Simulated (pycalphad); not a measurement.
All values are pycalphad results on the COST 507 light-alloy database (1999) (1 atm), not direct measurements. The data set is of 1999 and partly superseded.

# Al-1.481Si-0.2141C (wt.%): equilibrium cooling sequence

```csv
T (°C),phases above,phases below
1565.1,liquid,AL4C3 + liquid
722.6,AL4C3 + liquid,AL4C3 + AL8SIC7 + liquid
714.3,AL4C3 + AL8SIC7 + liquid,AL8SIC7 + liquid
651.9,AL8SIC7 + liquid,AL8SIC7 + fcc + liquid
604.5,AL8SIC7 + fcc + liquid,AL4SIC4 + fcc + liquid
586.1,AL4SIC4 + fcc + liquid,AL4SIC4 + fcc
561.5,AL4SIC4 + fcc,AL4SIC4 + diamond (Si) + fcc
425 ± 1,AL4SIC4 + diamond (Si) + fcc,AL8SIC7 + diamond (Si) + fcc
```

Changes were sought between steps of 50 K, so a narrower field can be missed.

Database names, with the compositions (at.%) that they take in these runs: AL4C3: Al 57 C 43; AL8SIC7: Al 50 C 44 Si 6; AL4SIC4: Al 44 C 44 Si 11.
